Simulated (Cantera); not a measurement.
An adiabatic, constant-pressure homogeneous reactor starts with 3.64 % C2H4, 20.2 % O2, 76.1 % N2, equivalence ratio 0.54, at 1175 K and 16.0 bar.

Detailed kinetics in Cantera: GRI-Mech 3.0 (53 species, 325 reactions). GRI-Mech 3.0 was tuned for natural gas; its chemistry of ethylene as a main component is partial and can be far from experiment. The pressure lies above the range GRI-Mech 3.0 was tuned for (to about 10 atm).

Q: Predict: time of steepest temperature rise; temperature at 0.300 s; equilibrium temperature; x(O2) at 0.300 s; x(N2O) at 0.300 s; x(H2) at 0.300 s; x(H) at 0.300 s.

A: 
| Property | Value |
|---|---|
| time of steepest temperature rise | 1.97 ms |
| temperature at 0.300 s | 2378 K |
| equilibrium temperature | 2378 K |
| x(O2) at 0.300 s | 0.0868 (gas-phase equilibrium 0.0868) |
| x(N2O) at 0.300 s | 2.51e-6 (gas-phase equilibrium 2.51e-6) |
| x(H2) at 0.300 s | 0.000193 (gas-phase equilibrium 0.000193) |
| x(H) at 0.300 s | 5.01e-5 (gas-phase equilibrium 5.01e-5) |
